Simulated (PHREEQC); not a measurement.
Predominance of Ag at 10 °C: total Ag 5e-06 mol/kgw, in an inert sodium salt; pH is set by adding NaOH or an inert acid, and the ionic strength runs from 0.010 to 0.13 mol/kgw over the map. No CO2 enters from the air. The second axis is pe, inside the stability field of water, with full redox equilibrium. The run lets Ag2O, AgMetal precipitate or redissolve, and no other solid.  Each point names the form that holds most of the Ag.

Equilibrium calculation in PHREEQC: ion-association model, wateq4f.dat.

Problem. Which form predominates at each of these points? (1) pH 4, pe -1 (Eh -0.06 V); (2) pH 4, pe 10 (Eh 0.56 V); (3) pH 6, pe -3 (Eh -0.17 V).

Solution. (1) AgMetal (solid); (2) Ag+; (3) AgMetal (solid).

Phases and species missing from the database can't appear, and slow reactions may keep a real system off this map. Away from 25 °C the constants follow the database's enthalpies or fits; those with neither stay at their 25 °C values.
